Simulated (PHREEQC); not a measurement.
Consider water at 25 °C with 0.0034 mol/kgw Cu(BF4)2, 0.0049 mol/kgw HNO3 and 0.049 mol/kgw NaCl. Closed to the air; pH follows from the charge balance.

Computed with PHREEQC (ion-association model, wateq4f.dat).

Q: Give the saturation index SI = log(IAP/K) of CuF2:2H2O (CuF2:2H2O), Halite (NaCl), Tenorite (CuO), before anything precipitates. Which could form?

A: CuF2:2H2O -4.57; Halite -4.39; Tenorite -5.66. All of them are undersaturated. (pH 2.40.)

Real BF4- forms and hydrolyses slowly; the run takes it at equilibrium.
